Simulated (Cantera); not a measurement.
Input (Python, Cantera) and output of one run.

```python
import numpy as np
import cantera as ct

gas_names = """
    C CH CH2 CH3 CH2OH CH3O CH4 CH3OH CO CO2 COOH C2 C2H CHCO,ketyl C2H2,acetylene C2H2,vinylidene
    CH2CO,ketene C2H3,vinyl CH3CO,acetyl C2H4 C2H4O,ethylen CH3CHO,ethanal CH3COOH (HCOOH)2 C2H5 C2H6
    CH3OCH3 C2H5OH C2O C3 C3H3,propargyl C3H4,allene C3H4,propyne C3H4,cyclo- C3H5,allyl C3H6,propylene
    C3H6,cyclo- C3H6O C3H7,n-propyl C3H7,i-propyl C3H8 C3H8O,1propanol C3H8O,2propanol C3O2 C4 C4H2
    C4H4,1,3-cyclo- C4H6,butadiene C4H6,2-butyne C4H6,cyclo- C4H8,1-butene C4H8,cis2-buten
    C4H8,tr2-butene C4H8,isobutene C4H8,cyclo- (CH3COOH)2 C4H9,n-butyl C4H9,i-butyl C4H9,s-butyl
    C4H9,t-butyl C4H10,isobutane C4H10,n-butane C5 C5H6,1,3cyclo- C5H8,cyclo- C5H10,1-pentene
    C5H10,cyclo- C5H11,pentyl C5H11,t-pentyl C5H12,n-pentane C5H12,i-pentane CH3C(CH3)2CH3 C6H2
    C6H5,phenyl C6H5O,phenoxy C6H6 C6H5OH,phenol C6H10,cyclo- C6H12,1-hexene C6H12,cyclo- C6H13,n-hexyl
    C7H7,benzyl C7H8 C7H8O,cresol C7H14,1-heptene C7H15,n-heptyl C7H16,n-heptane C8H8,styrene
    C8H10,ethylbenz C8H16,1-octene C8H17,n-octyl C8H18,isooctane C8H18,n-octane C9H19,n-nonyl
    C10H8,naphthale C10H21,n-decyl C12H9,o-bipheny C12H10,bipheny H HCO HO2 H2 HCHO,formaldehy HCOOH H2O
    H2O2 O OH O2 O3 Si SiC SiC2 SiC4H12 SiH SiH2 SiH3 SiH4 SiO SiO2 Si2 Si2C Si3
""".split()
cond_names = """
    C(gr) C6H6(L) C7H8(L) C8H18(L),n-octa H2O(s) H2O(L) Si(cr) Si(L) SiC(b) SiO2(Lqz) SiO2(hqz) SiO2(L)
""".split()


def load(file, names, dense=False):
    # The tables refer to 1 bar. Condensed volumes are neglected.
    table = {s.name: s for s in ct.Species.list_from_file(file)}
    out = []
    for n in names:
        d = dict(table[n].input_data)
        d["thermo"] = dict(d["thermo"], **{"reference-pressure": 1e5})
        if dense:
            d["equation-of-state"] = {"model": "constant-volume", "density": "1e6 g/cm^3"}
        out.append(ct.Species.from_dict(d))
    return out


gas = ct.Solution(thermo="ideal-gas", species=load("nasa_gas.yaml", gas_names))
cond = {s.name: ct.Solution(thermo="fixed-stoichiometry", species=[s], name=s.name)
        for s in load("nasa_condensed.yaml", cond_names, dense=True)}
atoms = {
    'SiC': {'Si': 1, 'C': 1},
    'CO2': {'C': 1, 'O': 2},
    'H2': {'H': 2},
}
top_T = {'C(gr)': 4500, 'SiC(b)': 3050}  # K; cautious upper limits of use, not melting points


def equilibrate(T, P, feed):
    n = {}
    for name, mol in feed.items():
        for a, k in atoms[name].items():
            n[a] = n.get(a, 0.0) + k * mol
    gas.TPX = T, P, n
    mass = sum(n.values()) * gas.mean_molecular_weight
    gas.equilibrate("TP")
    valid = [c for c in cond.values() if c.min_temp <= T <= top_T.get(c.name, c.max_temp)]
    mix = ct.Mixture([(gas, mass / gas.mean_molecular_weight)] + [(c, 0.0) for c in valid])
    mix.T, mix.P = T, P
    mix.equilibrate("TP", solver="vcs", rtol=1e-11, max_steps=5000)
    return mix


results = []
P = 1000  # Pa
for T in [975, 1075, 1175, 1275, 1375, 1475, 1575, 1675, 1775]:
    for m in [4.8, 9.4, 18, 36, 70, 140, 270, 530]:
        feed = {'SiC': 1, 'CO2': 0.51, 'H2': m}  # mol
        mix = equilibrate(T, P, feed)
        results.append((T, P, feed, dict(zip(mix.species_names, mix.species_moles))))

for T, P, feed, n in results:
    print(f"{T:7g} {feed['H2']:10.4g}  " + (" + ".join(c for c in cond_names if n.get(c, 0) > 1e-12) or "gas only"))
```

Result:

```
    975        4.8  C(gr) + SiC(b) + SiO2(hqz)
    975        9.4  C(gr) + SiC(b) + SiO2(hqz)
    975         18  C(gr) + SiC(b) + SiO2(hqz)
    975         36  C(gr) + SiC(b) + SiO2(hqz)
    975         70  C(gr) + SiC(b) + SiO2(hqz)
    975        140  C(gr) + SiC(b) + SiO2(hqz)
    975        270  C(gr) + SiC(b) + SiO2(hqz)
    975        530  C(gr) + SiC(b) + SiO2(hqz)
   1075        4.8  C(gr) + SiC(b) + SiO2(hqz)
   1075        9.4  C(gr) + SiC(b) + SiO2(hqz)
   1075         18  C(gr) + SiC(b) + SiO2(hqz)
   1075         36  C(gr) + SiC(b) + SiO2(hqz)
   1075         70  C(gr) + SiC(b) + SiO2(hqz)
   1075        140  C(gr) + SiC(b) + SiO2(hqz)
   1075        270  C(gr) + SiC(b) + SiO2(hqz)
   1075        530  C(gr) + SiC(b) + SiO2(hqz)
   1175        4.8  C(gr) + SiC(b) + SiO2(hqz)
   1175        9.4  C(gr) + SiC(b) + SiO2(hqz)
   1175         18  C(gr) + SiC(b) + SiO2(hqz)
   1175         36  C(gr) + SiC(b) + SiO2(hqz)
   1175         70  C(gr) + SiC(b) + SiO2(hqz)
   1175        140  C(gr) + SiC(b) + SiO2(hqz)
   1175        270  SiC(b) + SiO2(hqz)
   1175        530  SiC(b) + SiO2(hqz)
   1275        4.8  C(gr) + SiC(b) + SiO2(hqz)
   1275        9.4  C(gr) + SiC(b) + SiO2(hqz)
   1275         18  C(gr) + SiC(b) + SiO2(hqz)
   1275         36  SiC(b) + SiO2(hqz)
   1275         70  SiC(b) + SiO2(hqz)
   1275        140  SiC(b) + SiO2(hqz)
   1275        270  SiC(b) + SiO2(hqz)
   1275        530  SiC(b) + SiO2(hqz)
   1375        4.8  SiC(b) + SiO2(hqz)
   1375        9.4  SiC(b) + SiO2(hqz)
   1375         18  SiC(b) + SiO2(hqz)
   1375         36  SiC(b) + SiO2(hqz)
   1375         70  SiC(b) + SiO2(hqz)
   1375        140  SiC(b) + SiO2(hqz)
   1375        270  SiC(b)
   1375        530  SiC(b)
   1475        4.8  SiC(b) + SiO2(hqz)
   1475        9.4  SiC(b) + SiO2(hqz)
   1475         18  SiC(b) + SiO2(hqz)
   1475         36  SiC(b)
   1475         70  SiC(b)
   1475        140  SiC(b)
   1475        270  SiC(b)
   1475        530  SiC(b)
   1575        4.8  SiC(b)
   1575        9.4  SiC(b)
   1575         18  SiC(b)
   1575         36  SiC(b)
   1575         70  SiC(b)
   1575        140  SiC(b)
   1575        270  SiC(b)
   1575        530  SiC(b)
   1675        4.8  SiC(b)
   1675        9.4  SiC(b)
   1675         18  SiC(b)
   1675         36  SiC(b)
   1675         70  SiC(b)
   1675        140  SiC(b)
   1675        270  SiC(b)
   1675        530  SiC(b)
   1775        4.8  SiC(b)
   1775        9.4  SiC(b)
   1775         18  SiC(b)
   1775         36  SiC(b)
   1775         70  SiC(b)
   1775        140  SiC(b)
   1775        270  SiC(b)
   1775        530  SiC(b)
```

Cantera equilibrium calculation (NASA polynomials, part measured and part estimated; ideal gas, pure solids and liquids). Mutual solubility and eutectic melting of coexisting phases are not modelled. The tables hold silica as quartz up to 1696 K and as liquid above; real silica turns to tridymite and cristobalite and melts near 1996 K.
